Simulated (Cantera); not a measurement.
Predominance diagram of Mg at 1450 K against the partial pressures of O₂ and Cl₂ (log10, bar). Standard-state values (1 bar) from the NASA 1993 polynomials, evaluated with Cantera. Candidates: Mg(l), MgCl₂(l), MgO(s). Only these pure phases compete in this equilibrium. Not in the tables: oxide halides.

```
log p(Cl₂) \ log p(O₂)
        columns: -30, -28.4, -26.9, -25.4, -23.8, -22.2, -20.7, -19.2, -17.6, -16, -14.5, -13, -11.4, -9.8, -8.3, -6.8, -5.2, -3.6, -2.1, -0.6, 1
      1  A A A A A A A A A A A A A A A A A A A A A
   -1.3  A A A A A A A A A A A A A A A A A A B B B
   -3.5  A A A A A A A A A A A A A A A B B B B B B
   -5.8  A A A A A A A A A A A A B B B B B B B B B
   -8.1  A A A A A A A A A B B B B B B B B B B B B
  -10.4  A A A A A A B B B B B B B B B B B B B B B
  -12.6  A A A B B B B B B B B B B B B B B B B B B
  -14.9  B B B B B B B B B B B B B B B B B B B B B
  -17.2  B B B B B B B B B B B B B B B B B B B B B
  -19.5  B B B B B B B B B B B B B B B B B B B B B
  -21.7  B B B B B B B B B B B B B B B B B B B B B
    -24  B B B B B B B B B B B B B B B B B B B B B
```

A: MgCl₂(l); B: MgO(s).
